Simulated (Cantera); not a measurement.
Input: 1 mol Si3N4, 4.5 mol CO2, a varied amount of H2, at 0.150 bar.

Equilibrium computed with Cantera from the NASA thermochemical tables; the gas is ideal and each condensed phase is pure. Candidate condensed phases: C, C6H6, C7H8, C8H18, H2O, Si, SiC, SiO2, Si2N2O, Si3N4; 151 gas species. Mutual solubility and eutectic melting of coexisting phases are not modelled. The tables hold silica as quartz up to 1696 K and as liquid above; real silica turns to tridymite and cristobalite and melts near 1996 K. The numbers say what is thermodynamically allowed, not how fast it happens.

Stable condensed phases, one row left out:

```
T in K \ n(H2) in mol
         4.3 9.1  19  40  85 180 380
   1998    A   A   A   A   A   B   B
   1848    C   A   A   A   A   A   B
   1773    C   C   C   A   A   A   A
   1698    C   C   C   C   C   A   A
   1623    C   C   C   C   C   C   C
   1548    C   C   C   C   C   C   C
   1473    C   C   C   C   C   C   C
   1398    D   D   C   C   C   C   C
   1323    E   E   E   D   C   C   C
   1248    E   E   E   E   E   D   C
   1173    E   E   E   E   E   E   E
   1098    E   E   E   E   E   E   A
   1023    E   E   E   E   E   A   A
```

A: SiO2; B: gas only; C: SiO2 + Si2N2O; D: C + SiO2 + Si2N2O; E: C + SiO2.

Question: Give the row for 1923 K.

Answer: 4.3: SiO2; 9.1: SiO2; 19: SiO2; 40: SiO2; 85: SiO2; 180: gas only; 380: gas only.
